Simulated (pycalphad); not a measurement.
Computed with pycalphad from the COST 507 light-alloy database (1999), at 1 atm. No gas phase is included, though pure Mg would boil below 1650 K. The database dates from 1999; later assessments differ in places, in temperatures and in the compounds included. Not assessed as a whole: an extrapolation from subsystems, which can miss ternary compounds. Diffusion is slow at the low end, where real alloys seldom reach equilibrium.

Molar enthalpy of Mg-0.54Mn-0.5981Si-0.8398Al (wt.%) in equilibrium (SER reference):

```csv
T (K),H (kJ/mol),phases
1650,51.05,liquid
1600,49.33,liquid
1550,47.62,liquid
1500,45.91,liquid
1450,44.19,liquid
1400,42.48,liquid
1350,40.76,liquid
1300,39.05,liquid
1250,37.34,liquid
1200,35.62,liquid
1150,33.91,liquid
1100,32.20,liquid
1050,30.48,liquid
1000,28.77,liquid
950,27.06,liquid
925,26.20,liquid
900,17.51,hcp + liquid + MG2SI + MN5SI3
875,15.92,hcp + MG2SI + β-Mn
850,15.11,hcp + MG2SI + β-Mn
800,13.53,hcp + MG2SI + β-Mn
750,11.98,hcp + MG2SI + AL8MN5_D810
700,10.48,hcp + MG2SI + AL8MN5_D810
650,9.02,hcp + MG2SI + AL8MN5_D810
600,7.59,hcp + MG2SI + AL8MN5_D810
550,6.17,hcp + MG2SI + AL8MN5_D810 + ALMNSI_BETA
350,0.72,hcp + MG2SI + ALMNSI_BETA + AL8MN5_D810
```

Cooling from 925 K to 875 K, across the freezing range, releases 10.3 kJ/mol, or 421 J/g. The slope is 34 J/(mol K) in the liquid and 32 J/(mol K) just below the solidus, where it includes any heat of precipitation. Liquidus 915 K, solidus 898 K. Changes were sought between steps of 25 K, so a narrower field can be missed.

Database names, with the compositions (at.%) that they take in these runs: MG2SI: Mg 67 Si 33; MN5SI3: Mn 62 Si 38; AL8MN5_D810: Al 50-58 Mn 42-50; ALMNSI_BETA: Al 73 Mn 23 Si 4.
